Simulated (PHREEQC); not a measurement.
Predominance of Ca at 25 °C: total Ca 0.0001 mol/kgw, in an inert sodium salt; pH is set by adding NaOH or an inert acid, and the ionic strength runs from 0.10 to 0.72 mol/kgw over the map. No CO2 enters from the air. The second axis is log10 of total P in mol/kgw; Ca is present as Ca, under 0.21 atm of O2. The run lets Portlandite, Hydroxyapatite precipitate or redissolve, and no other solid.  Each point names the form that holds most of the Ca.

Equilibrium calculation in PHREEQC: ion-association model, wateq4f.dat.

```
log total P | pH from 4 to 13 in steps of 0.56
  -1.2 | A A A A A C B B B B B B B B B B B
  -1.7 | A A A A A A B B B B B B B B B B B
  -2.2 | A A A A A A B B B B B B B B B B B
  -2.7 | A A A A A A A B B B B B B B B B B
  -3.2 | A A A A A A A B B B B B B B B B B
  -3.7 | A A A A A A A A B B B B B B B B B
  -4.2 | A A A A A A A A A B B B B B B B B
  -4.7 | A A A A A A A A A A A A A A A A A
  -5.2 | A A A A A A A A A A A A A A A A A
  -5.7 | A A A A A A A A A A A A A A A A A
  -6.2 | A A A A A A A A A A A A A A A A A
  -6.7 | A A A A A A A A A A A A A A A A A
  -7.2 | A A A A A A A A A A A A A A A A A
```

Key: A = Ca+2, B = Hydroxyapatite (solid), C = CaHPO4 (aq).

Phases and species missing from the database can't appear, and slow reactions may keep a real system off this map. H3PO4, which wateq4f.dat lacks, is added to it with the constant of phreeqc.dat.
